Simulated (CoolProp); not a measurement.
The fluid at 433.32 K and 0.0159 MPa flows at 0.29 m/s in a round tube of 2 mm bore and 0.25 µm roughness, fully developed (64/Re and Nu = 3.66 if laminar; Colebrook and Gnielinski if turbulent). The same conditions are run with several fluids, on thermodynamics alone (safety and materials aside).

Values from CoolProp's reference Helmholtz-energy equation of state of each fluid (n-dodecane: Lemmon 2004; R124: de Vries 1995; R134a: Tillner-Roth 1994; R407C: Lemmon 2003; R143a: Lemmon and Jacobsen 2000). Blends and air are pseudo-pure fits.

```
fluid       Reynolds number  Darcy friction factor  pressure drop (Pa/m)  heat-transfer coefficient (W/(m² K))  mass flow (kg/h)
----------  ---------------  ---------------------  --------------------  ------------------------------------  ----------------
n-dodecane       (withheld)                  0.945                  15.2                                  34.4           0.00251
R124                   18.7                   3.41                  43.3                                  45.6           0.00198
R134a                  15.4                   4.15                  39.3                                  44.3           0.00148
R407C                  12.3             (withheld)                  41.6                                  43.0           0.00125
R143a            (withheld)                   4.72                  36.8                                  54.0           0.00122
```

What belongs in the gaps?


- n-dodecane, Reynolds number: 67.7
- R407C, Darcy friction factor: 5.20
- R143a, Reynolds number: 13.6

Transport values come from each fluid's own correlations; those of R124, R134a, R143a are estimates that may be off by 10 % or more.
